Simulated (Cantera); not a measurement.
Charge: 1 mol c-C4F8, 0.12 mol Si, 0.13 mol H2, held at 2748 K and 0.100 bar.

Method: chemical equilibrium by Gibbs-energy minimisation in Cantera with the NASA 1993 tables (ideal gas, pure condensed phases). The feed counts by its element totals alone. The tables' values for SiF3, C2F4 are old estimates; treat these amounts as uncertain. Gases not in the tables: C2F6 and larger saturated fluorocarbons. Equilibrium is a limit: real reactors are often held back by kinetics, nucleation or transport.

```csv
species,before,after
CF4,0.0202,0.827
HF,0.0516,0.118
SiF4,0.0235,0.0547
CF2,0.434,<1e-9
F,0.431,<1e-9
CF,0.0281,<1e-9
CF3,0.0107,<1e-9
SiF3,0.000343,<1e-9
C3,0.000164,<1e-9
C2F2,0.000112,<1e-9
C,3.69e-5,<1e-9
H,2.07e-5,<1e-9
C2,1.59e-5,<1e-9
"C(graphite), mol",1.51,2.19
```
Gas species are given as mole fractions.

Problem. Name the change that produced these shifts.
A. temperature from 2748 K to 3048 K
B. H2 from 0.13 to 0.35 mol
C. c-C4F8 replaced by CF4
D. temperature from 2748 K to 723 K

Solution. D, temperature from 2748 K to 723 K. Condensed phases not in the tables: fluorocarbon polymer
